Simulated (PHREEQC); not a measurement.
Part of a PHREEQC output (ion-association model, phreeqc.dat) (species under 1e-09 mol/kgw left out):

```
Initial solution 1.

-----------------------------Solution composition------------------------------

	Elements           Molality       Moles

	F                 3.588e-02   3.588e-02
	K                 7.700e-05   7.700e-05
	Si                1.300e-03   1.300e-03

----------------------------Description of solution----------------------------

                                       pH  =   2.255      Charge balance
                                       pe  =   4.000
    Specific Conductance (µS/cm,  25°C)  = 2149
                        Density (g/cm³)  =   0.99743
                               Volume (L)  =   1.00333
                        Activity of water  =   0.999
                 Ionic strength (mol/kgw)  =   7.398e-03
                       Mass of water (kg)  =   1.000e+00
                 Total alkalinity (eq/kg)  =  -3.580e-02
                       Temperature (°C)  =  25.00
                  Electrical balance (eq)  =  -2.049e-15
 Percent error, 100*(Cat-|An|)/(Cat+|An|)  =  -0.00
                               Iterations  =  10
                                  Total H  = 1.110430e+02
                                  Total O  = 5.550622e+01

----------------------------Distribution of species----------------------------

                                               Log       Log       Log    mole V
   Species          Molality    Activity  Molality  Activity     Gamma  cm³/mol

   H+              6.021e-03   5.556e-03    -2.220    -2.255    -0.035      0.00
   H2O             5.551e+01   9.994e-01     1.744    -0.000     0.000     18.07
F             3.588e-02
   HF              2.428e-02   2.432e-02    -1.615    -1.614     0.001     12.50
   F-              3.200e-03   2.919e-03    -2.495    -2.535    -0.040     -1.26
   SiF6-2          1.300e-03   9.124e-04    -2.886    -3.040    -0.154     42.78
   HF2-            2.982e-04   2.724e-04    -3.525    -3.565    -0.039     22.11
K             7.700e-05
   K+              7.700e-05   7.026e-05    -4.114    -4.153    -0.040      9.06
Si            1.300e-03
   SiF6-2          1.300e-03   9.124e-04    -2.886    -3.040    -0.154     42.78
   H4SiO4          1.019e-09   1.020e-09    -8.992    -8.991     0.001     52.08

------------------------------Saturation indices-------------------------------

  Phase               SI** log IAP   log K(298 K,   1 atm)

  Chalcedony       -5.44     -8.99   -3.55  SiO2
  H2(g)           -12.56    -15.66   -3.10  H2
  H2O(g)           -1.50     -0.00    1.50  H2O
  O2(g)           -58.17    -61.06   -2.89  O2
  Quartz           -5.01     -8.99   -3.98  SiO2
  SiO2(a)          -6.28     -8.99   -2.71  SiO2

**For a gas, SI = log10(fugacity). Fugacity = pressure * phi / 1 atm.
  For ideal gases, phi = 1.
```

Task: What share of the F does its main species hold, and what mean charge does dissolved F carry?

Result: HF holds 68 % of the F; over all its species the charge per F is -0.17.

Precipitation was switched off in this run. SiF6-2 is the database's only silicon fluoride. Rows of some solids may be left out of the saturation table. The pe isn't typed and stays at its default of 4, so the indices of metals, sulfur and redox gases mean little. The printed conductance leaves out ions that have no diffusion coefficient in the database.
